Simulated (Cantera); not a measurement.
Input (Python, Cantera) and output of one run.

```python
import numpy as np
import cantera as ct

gas_names = """
    C CCL CCL2 CCL3 CCL4 CH CHCL CHCL3 CH2 CH2CL2 CH3 CH3CL CH4 C2 C2CL2 C2CL4 C2CL6 C2H C2HCL
    C2H2,acetylene C2H2,vinylidene C2H3,vinyl C2H4 C2H5 C2H6 C3 C3H3,propargyl C3H4,allene C3H4,propyne
    C3H4,cyclo- C3H5,allyl C3H6,propylene C3H6,cyclo- C3H7,n-propyl C3H7,i-propyl C3H8 C4 C4H2
    C4H4,1,3-cyclo- C4H6,butadiene C4H6,2-butyne C4H6,cyclo- C4H8,1-butene C4H8,cis2-buten
    C4H8,tr2-butene C4H8,isobutene C4H8,cyclo- C4H9,n-butyl C4H9,i-butyl C4H9,s-butyl C4H9,t-butyl
    C4H10,isobutane C4H10,n-butane C5 C5H6,1,3cyclo- C5H8,cyclo- C5H10,1-pentene C5H10,cyclo-
    C5H11,pentyl C5H11,t-pentyl C5H12,n-pentane C5H12,i-pentane CH3C(CH3)2CH3 C6H2 C6H5,phenyl C6H6
    C6H10,cyclo- C6H12,1-hexene C6H12,cyclo- C6H13,n-hexyl C7H7,benzyl C7H8 C7H14,1-heptene
    C7H15,n-heptyl C7H16,n-heptane C8H8,styrene C8H10,ethylbenz C8H16,1-octene C8H17,n-octyl
    C8H18,isooctane C8H18,n-octane C9H19,n-nonyl C10H8,naphthale C10H21,n-decyl C12H9,o-bipheny
    C12H10,bipheny CL CL2 H HCL H2 Si SiC SiC2 SiC4H12 SiCL SiCL2 SiCL3 SiCL4 SiH SiHCL3 SiH2 SiH2CL2
    SiH3 SiH3CL SiH4 Si2 Si2C Si3
""".split()
cond_names = """
    C(gr) C6H6(L) C7H8(L) C8H18(L),n-octa Si(cr) Si(L) SiC(b)
""".split()


def load(file, names, dense=False):
    # The tables refer to 1 bar. Condensed volumes are neglected.
    table = {s.name: s for s in ct.Species.list_from_file(file)}
    out = []
    for n in names:
        d = dict(table[n].input_data)
        d["thermo"] = dict(d["thermo"], **{"reference-pressure": 1e5})
        if dense:
            d["equation-of-state"] = {"model": "constant-volume", "density": "1e6 g/cm^3"}
        out.append(ct.Species.from_dict(d))
    return out


gas = ct.Solution(thermo="ideal-gas", species=load("nasa_gas.yaml", gas_names))
cond = {s.name: ct.Solution(thermo="fixed-stoichiometry", species=[s], name=s.name)
        for s in load("nasa_condensed.yaml", cond_names, dense=True)}
atoms = {
    'SiCl4': {'Si': 1, 'CL': 4},
    'C3H8': {'C': 3, 'H': 8},
    'H2': {'H': 2},
}
top_T = {'C(gr)': 4500, 'SiC(b)': 3050}  # K; cautious upper limits of use, not melting points


def equilibrate(T, P, feed):
    n = {}
    for name, mol in feed.items():
        for a, k in atoms[name].items():
            n[a] = n.get(a, 0.0) + k * mol
    gas.TPX = T, P, n
    mass = sum(n.values()) * gas.mean_molecular_weight
    gas.equilibrate("TP")
    valid = [c for c in cond.values() if c.min_temp <= T <= top_T.get(c.name, c.max_temp)]
    mix = ct.Mixture([(gas, mass / gas.mean_molecular_weight)] + [(c, 0.0) for c in valid])
    mix.T, mix.P = T, P
    mix.equilibrate("TP", solver="vcs", rtol=1e-11, max_steps=5000)
    return mix


results = []
T = 1675  # K
P = 6000  # Pa
for m in [24, 38, 60, 95, 150, 240, 370, 590]:
    feed = {'SiCl4': 1, 'C3H8': 0.74, 'H2': m}  # mol
    mix = equilibrate(T, P, feed)
    results.append((T, P, feed, dict(zip(mix.species_names, mix.species_moles))))
    x = sorted(zip(gas.X, gas.species_names), reverse=True)
    print(f"T = {T:g} K  P = {P:g} Pa  n(H2) = {m:g} mol  gas = {mix.phase_moles(0):.4g} mol")
    print("   x: " + "  ".join(f"{s} {v:.3e}" for v, s in x if v > 1e-06))
    print("   condensed (mol): " + ("  ".join(f"{mix.phase(i).name} {mix.phase_moles(i):.4g}"
          for i in range(1, mix.n_phases) if mix.phase_moles(i) > 1e-12) or "none"))
```

It prints:

```
T = 1675 K  P = 6000 Pa  n(H2) = 24 mol  gas = 28.96 mol
   x: H2 8.625e-01  HCL 1.358e-01  SiCL2 1.038e-03  H 4.402e-04  CL 5.413e-05  CH4 5.377e-05  C2H2,acetylene 5.009e-05  SiCL3 3.395e-05  SiHCL3 2.642e-06  SiCL4 2.306e-06
   condensed (mol): C(gr) 1.247  SiC(b) 0.9688
T = 1675 K  P = 6000 Pa  n(H2) = 38 mol  gas = 42.97 mol
   x: H2 9.068e-01  HCL 9.212e-02  SiCL2 4.539e-04  H 4.514e-04  CH4 5.944e-05  C2H2,acetylene 5.266e-05  CL 3.580e-05  SiCL3 9.818e-06
   condensed (mol): C(gr) 1.233  SiC(b) 0.98
T = 1675 K  P = 6000 Pa  n(H2) = 60 mol  gas = 64.97 mol
   x: H2 9.381e-01  HCL 6.115e-02  H 4.591e-04  SiCL2 1.933e-04  CH4 6.360e-05  C2H2,acetylene 5.448e-05  CL 2.336e-05  SiCL3 2.729e-06
   condensed (mol): C(gr) 1.222  SiC(b) 0.9872
T = 1675 K  P = 6000 Pa  n(H2) = 95 mol  gas = 99.98 mol
   x: H2 9.595e-01  HCL 3.983e-02  H 4.643e-04  SiCL2 8.021e-05  CH4 6.654e-05  C2H2,acetylene 5.572e-05  CL 1.505e-05
   condensed (mol): C(gr) 1.21  SiC(b) 0.9918
T = 1675 K  P = 6000 Pa  n(H2) = 150 mol  gas = 155 mol
   x: H2 9.736e-01  HCL 2.573e-02  H 4.677e-04  CH4 6.852e-05  C2H2,acetylene 5.654e-05  SiCL2 3.299e-05  CL 9.650e-06
   condensed (mol): C(gr) 1.197  SiC(b) 0.9948
T = 1675 K  P = 6000 Pa  n(H2) = 240 mol  gas = 245 mol
   x: H2 9.831e-01  HCL 1.629e-02  H 4.700e-04  CH4 6.986e-05  C2H2,acetylene 5.709e-05  SiCL2 1.310e-05  CL 6.081e-06
   condensed (mol): C(gr) 1.178  SiC(b) 0.9967
T = 1675 K  P = 6000 Pa  n(H2) = 370 mol  gas = 375 mol
   x: H2 9.887e-01  HCL 1.065e-02  H 4.713e-04  CH4 7.066e-05  C2H2,acetylene 5.742e-05  SiCL2 5.565e-06  CL 3.964e-06
   condensed (mol): C(gr) 1.152  SiC(b) 0.9978
T = 1675 K  P = 6000 Pa  n(H2) = 590 mol  gas = 595.1 mol
   x: H2 9.927e-01  HCL 6.715e-03  H 4.723e-04  CH4 7.123e-05  C2H2,acetylene 5.765e-05  CL 2.494e-06  SiCL2 2.203e-06
   condensed (mol): C(gr) 1.11  SiC(b) 0.9985
```

These are equilibrium values from Cantera (NASA tables, ideal gas, pure condensed phases), not measurements of a reactor. The tables' values for SiCl3 are old estimates; treat these amounts as uncertain.
